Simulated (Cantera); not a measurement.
# Ignition delay

Mixture: 11.2 % C2H4, 18.7 % O2, 70.1 % N2, at 3750 Torr, adiabatic and at constant pressure. Ignition delay is the time to a rise of 400 K.

Detailed kinetics in Cantera: GRI-Mech 3.0 (53 species, 325 reactions). GRI-Mech 3.0 was tuned for natural gas; its chemistry of ethylene as a main component is partial and can be far from experiment.

```json
[
 {"T0 (K)": "1425", "delay (ms)": "0.0131"},
 {"T0 (K)": "1500", "delay (ms)": "0.00748"},
 {"T0 (K)": "1575", "delay (ms)": "0.00502"},
 {"T0 (K)": "1650", "delay (ms)": "0.00368"},
 {"T0 (K)": "1725", "delay (ms)": "0.00286"}
]
```

```
Item                                                   Result
--------------------------------------------------  ---------
apparent activation energy between 1575 and 1725 K  85 kJ/mol
```
